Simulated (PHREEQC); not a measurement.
Make-up at 4.1 °C: 0.021 mol NH3, 1e-05 mol H4SiO4 and 0.032 mol (CH3)4NCl per kg of water. Closed to the air; pH follows from the charge balance.

The numbers come from PHREEQC with the ion-association model, phreeqc.dat.

| quantity | before | after |
|---|---|---|
| pH | 11.51 | 9.92 |
| ionic strength (mol/kgw) | 0.0327 | 0.0498 |
| NH3 (mol/kgw) | 0.0203 | 0.00915 |

Q: What was changed between the two runs?
(A) H4SiO4 from 1e-05 to 1.5e-05 mol/kgw
(B) H4SiO4 left out
(C) H4SiO4 from 1e-05 to 0.0001 mol/kgw
(D) 0.0059 mol/kgw H3PO4 added
(E) NH3 from 0.021 to 0.0021 mol/kgw

A: D, 0.0059 mol/kgw H3PO4 added

This is a speciation only: nothing precipitates in the calculation. (CH3)4N+ isn't in the database: it is added as a free cation with an ion size of 4 Å. Away from 25 °C the constants follow the database's enthalpies or fits; those with neither stay at their 25 °C values.
